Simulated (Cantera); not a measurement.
A closed system holds: 1 mol Si, a varied amount of HBr, 0.45 mol N2, equilibrated at 1200 °C and 10000 Pa.

These are equilibrium values from Cantera (NASA tables, ideal gas, pure condensed phases), not measurements of a reactor. Candidate condensed phases: Br2, Si, Si3N4; 28 gas species. N2 is the only nitrogen source here; it is nearly inert below about 1500 K, so the nitride shown seldom forms there in practice. The tables' values for SiBr3 are old estimates; treat these amounts as uncertain. Equilibrium is a limit: real reactors are often held back by kinetics, nucleation or transport.

At 4.2 mol HBr, list the 4 most abundant gas species with their mole fractions, and the condensed phases.

HBr 0.527, H2 0.246, SiBr2 0.0763, SiBr4 0.0706. Condensed: Si3N4(s).
